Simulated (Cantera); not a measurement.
# Equilibrium for titanium nitride, carbide and oxide coatings: Ti(OiPr)₄ + O₂ + N₂

Input: 1 mol Ti(OiPr)₄, 4.1 mol O₂, 5.3 mol N₂, equilibrated at 1448.15 K.

Method: chemical equilibrium by Gibbs-energy minimisation in Cantera with the NASA 1993 tables (ideal gas, pure condensed phases). Candidate condensed phases: C, C₆H₆, C₇H₈, C₈H₁₈, H₂O, Ti, TiC, TiN, TiO, TiO₂, Ti₂O₃, Ti₃O₅, Ti₄O₇; 139 gas species. The feed counts by its element totals alone. Mutual solubility and eutectic melting of coexisting phases are not modelled. TiN: taken at fixed stoichiometry. Kinetics and transport are ignored.

```json
[
 {"P (Pa)": "10", "log p H₂": "-4.34", "log p CO": "-4.41", "log p N₂": "-4.80", "log p CH₄": "-13.89", "n TiN(s)": "0.867", "n Ti₂O₃(s)": "0.0663", "n Ti₃O₅(s)": "0", "n C(graphite)": "0"},
 {"P (Pa)": "32", "log p H₂": "-3.84", "log p CO": "-3.91", "log p N₂": "-4.30", "log p CH₄": "-12.55", "n TiN(s)": "0.868", "n Ti₂O₃(s)": "0.0662", "n Ti₃O₅(s)": "0", "n C(graphite)": "0"},
 {"P (Pa)": "100", "log p H₂": "-3.34", "log p CO": "-3.41", "log p N₂": "-3.80", "log p CH₄": "-11.23", "n TiN(s)": "0.868", "n Ti₂O₃(s)": "0.0660", "n Ti₃O₅(s)": "0", "n C(graphite)": "0"},
 {"P (Pa)": "320", "log p H₂": "-2.84", "log p CO": "-2.91", "log p N₂": "-3.30", "log p CH₄": "-9.88", "n TiN(s)": "0.869", "n Ti₂O₃(s)": "0.0656", "n Ti₃O₅(s)": "0", "n C(graphite)": "0"},
 {"P (Pa)": "1000", "log p H₂": "-2.34", "log p CO": "-2.41", "log p N₂": "-2.80", "log p CH₄": "-8.56", "n TiN(s)": "0.883", "n Ti₂O₃(s)": "0", "n Ti₃O₅(s)": "0.0391", "n C(graphite)": "0"},
 {"P (Pa)": "3200", "log p H₂": "-1.84", "log p CO": "-1.91", "log p N₂": "-2.30", "log p CH₄": "-7.20", "n TiN(s)": "0.884", "n Ti₂O₃(s)": "0", "n Ti₃O₅(s)": "0.0388", "n C(graphite)": "0"},
 {"P (Pa)": "10000", "log p H₂": "-1.34", "log p CO": "-1.41", "log p N₂": "-1.80", "log p CH₄": "-5.86", "n TiN(s)": "0.885", "n Ti₂O₃(s)": "0", "n Ti₃O₅(s)": "0.0385", "n C(graphite)": "0"},
 {"P (Pa)": "32000", "log p H₂": "-0.84", "log p CO": "-0.91", "log p N₂": "-1.30", "log p CH₄": "-4.50", "n TiN(s)": "0.884", "n Ti₂O₃(s)": "0", "n Ti₃O₅(s)": "0.0385", "n C(graphite)": "0"},
 {"P (Pa)": "100000", "log p H₂": "-0.34", "log p CO": "-0.41", "log p N₂": "-0.80", "log p CH₄": "-3.16", "n TiN(s)": "0.817", "n Ti₂O₃(s)": "0", "n Ti₃O₅(s)": "0.0611", "n C(graphite)": "0.0969"}
]
```
log p: log10 of the partial pressure in bar; n: condensed amount in mol.

From 0.0750 Torr to 2.40 Torr the condensed part is TiN(s) + Ti₂O₃(s). From 7.50 Torr to 240 Torr the condensed part is TiN(s) + Ti₃O₅(s). At 750 Torr the condensed part is C(graphite) + TiN(s) + Ti₃O₅(s).
